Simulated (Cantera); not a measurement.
What does this Cantera script print?

```python
import numpy as np
import cantera as ct

gas_names = """
    NO H NH3
""".split()
cond_names = """
    NbO(s) NbO(L) NbO2(I) NbO2(II) NbO2(III) NbO2(L)
""".split()


# ... load() reads the species with a 1 bar reference pressure and builds the phases ...
species = {s.name: s for s in load("nasa_gas.yaml", gas_names) + load("nasa_condensed.yaml", cond_names)}
# Each term lists the table entries of one substance; the one whose range holds T is used.
reactions = {
    'NbO + NO(g) + 3 H(g) = NbO2 + NH3(g)':
        [(-1, ['NbO(s)', 'NbO(L)']), (-1, ['NO']), (-3, ['H']), (1, ['NbO2(I)', 'NbO2(II)', 'NbO2(III)', 'NbO2(L)']), (1, ['NH3'])],
}


def pick(names, T):
    return next(species[n] for n in names if species[n].thermo.min_temp <= T <= species[n].thermo.max_temp)


results = []
for label, terms in reactions.items():
    print(label)
    print("     T/K   dH/kJ  dS/(J/K)   dG/kJ   log10 K")
    for T in [300, 750, 800, 850, 900, 950, 1000, 1050]:
        used = [(nu, pick(names, T)) for nu, names in terms]
        dH = sum(nu * s.thermo.h(T) for nu, s in used) / 1e6
        dS = sum(nu * s.thermo.s(T) for nu, s in used) / 1e3
        dG = dH - T * dS / 1e3
        logK = -dG * 1e6 / (ct.gas_constant * T * np.log(10))
        results.append((label, T, dH, dS, dG, logK, [s.name for _, s in used]))
        print(f"{T:8g} {dH:8.1f} {dS:8.1f} {dG:8.1f} {logK:8.2f}")
```

Result:

```
NbO + NO(g) + 3 H(g) = NbO2 + NH3(g)
     T/K   dH/kJ  dS/(J/K)   dG/kJ   log10 K
     300  -1166.6   -353.9  -1060.4   184.63
     750  -1179.1   -380.9   -893.4    62.22
     800  -1179.9   -381.9   -874.3    57.09
     850  -1180.5   -382.7   -855.2    52.55
     900  -1181.0   -383.3   -836.1    48.52
     950  -1181.4   -383.7   -816.9    44.91
    1000  -1181.6   -383.9   -797.7    41.67
    1050  -1181.8   -384.1   -778.5    38.73
```

Source: NASA polynomial tables (part measured, part estimated), evaluated in Cantera. NbO: taken at fixed stoichiometry. Condensed species are held in their standard states even where they would react or evaporate.
